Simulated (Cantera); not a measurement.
Cantera run, input and output.

```python
import numpy as np
import cantera as ct

gas = ct.Solution("gri30.yaml")


def delay(T, t_max=10):
    gas.TPX = T, 100000, {'C2H4': 1, 'O2': 2.5, 'N2': 9.4}
    reactor = ct.IdealGasReactor(gas, clone=False)
    net = ct.ReactorNet([reactor])
    net.rtol, net.atol = 1e-8, 1e-16
    while net.time < t_max:
        t_old, T_old = net.time, reactor.T
        net.step()
        if reactor.T > T + 400:  # ignition: a rise of 400 K
            return t_old + (T + 400 - T_old) / (reactor.T - T_old) * (net.time - t_old)
    return np.nan


taus = []
for T in [1225, 1325, 1425, 1525, 1625, 1725, 1825, 1925]:
    taus.append(delay(T))
    print(f"T0 = {T:6g} K   tau = {taus[-1]:.4e} s")
```

Result:

```
T0 =   1225 K   tau = 2.6967e-04 s
T0 =   1325 K   tau = 7.9936e-05 s
T0 =   1425 K   tau = 4.1359e-05 s
T0 =   1525 K   tau = 2.5867e-05 s
T0 =   1625 K   tau = 1.7829e-05 s
T0 =   1725 K   tau = 1.3047e-05 s
T0 =   1825 K   tau = 9.9391e-06 s
T0 =   1925 K   tau = 7.7853e-06 s
```

Model: GRI-Mech 3.0 (53 species, 325 reactions), integrated in Cantera. GRI-Mech 3.0 was tuned for natural gas; its chemistry of ethylene as a main component is partial and can be far from experiment.
